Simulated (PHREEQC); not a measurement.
PHREEQC input (ion-association model, phreeqc.dat):

```
SOLUTION 1
  temp 25
  units mol/kgw
  pH 7 charge
  C(4) 0.00018
  K 0.00018
  Br 0.00029
  N(-3) 0.00289
  P 0.0013
END
```

Output (species under 1e-12 mol/kgw left out):

```
Initial solution 1.

-----------------------------Solution composition------------------------------

	Elements           Molality       Moles

	Br                2.900e-04   2.900e-04
	C(4)              1.800e-04   1.800e-04
	K                 1.800e-04   1.800e-04
	N(-3)             2.890e-03   2.890e-03
	P                 1.300e-03   1.300e-03

----------------------------Description of solution----------------------------

                                       pH  =   8.011      Charge balance
                                       pe  =   4.000
    Specific Conductance (µS/cm,  25°C)  = 348
                        Density (g/cm³)  =   0.99718
                               Volume (L)  =   1.00304
                        Activity of water  =   1.000
                 Ionic strength (mol/kgw)  =   4.074e-03
                       Mass of water (kg)  =   1.000e+00
                 Total alkalinity (eq/kg)  =   1.480e-03
                       Total CO2 (mol/kg)  =   1.800e-04
                       Temperature (°C)  =  25.00
                  Electrical balance (eq)  =   1.059e-15
 Percent error, 100*(Cat-|An|)/(Cat+|An|)  =   0.00
                               Iterations  =   9
                                  Total H  = 1.110255e+02
                                  Total O  = 5.551195e+01

----------------------------Distribution of species----------------------------

                                               Log       Log       Log    mole V
   Species          Molality    Activity  Molality  Activity     Gamma  cm³/mol

   OH-             1.113e-06   1.037e-06    -5.954    -5.984    -0.030     -4.07
   H+              1.039e-08   9.755e-09    -7.983    -8.011    -0.027      0.00
   H2O             5.551e+01   9.999e-01     1.744    -0.000     0.000     18.07
Br            2.900e-04
   Br-             2.900e-04   2.703e-04    -3.538    -3.568    -0.031     24.59
C(4)          1.800e-04
   HCO3-           1.754e-04   1.640e-04    -3.756    -3.785    -0.029     24.72
   CO2             3.593e-06   3.596e-06    -5.445    -5.444     0.000     34.43
   CO3-2           1.032e-06   7.882e-07    -5.986    -6.103    -0.117     -5.15
K             1.800e-04
   K+              1.797e-04   1.676e-04    -3.745    -3.776    -0.030      9.04
   KHPO4-          3.070e-07   2.870e-07    -6.513    -6.542    -0.029     38.15
N(-3)         2.890e-03
   NH4+            2.741e-03   2.553e-03    -2.562    -2.593    -0.031     17.99
   NH3             1.490e-04   1.491e-04    -3.827    -3.826     0.000     24.42
P             1.300e-03
   HPO4-2          1.152e-03   8.782e-04    -2.939    -3.056    -0.118      6.83
   H2PO4-          1.476e-04   1.380e-04    -3.831    -3.860    -0.029     33.24
   KHPO4-          3.070e-07   2.870e-07    -6.513    -6.542    -0.029     38.15
   PO4-3           7.563e-08   4.059e-08    -7.121    -7.392    -0.270    -22.97
   H3PO4           1.980e-10   1.982e-10    -9.703    -9.703     0.000     47.41

------------------------------Saturation indices-------------------------------

  Phase               SI** log IAP   log K(298 K,   1 atm)

  CO2(g)           -3.98     -5.44   -1.47  CO2
  H2(g)           -24.07    -27.17   -3.10  H2
  H2O(g)           -1.50     -0.00    1.50  H2O
  NH3(g)           -5.62     -3.83    1.80  NH3
  O2(g)           -35.14    -38.04   -2.89  O2

**For a gas, SI = log10(fugacity). Fugacity = pressure * phi / 1 atm.
  For ideal gases, phi = 1.
```

Precipitation was switched off in this run. Species that the database lacks are ignored. Rows of some solids may be left out of the saturation table. The pe isn't typed and stays at its default of 4, so the indices of metals, sulfur and redox gases mean little.
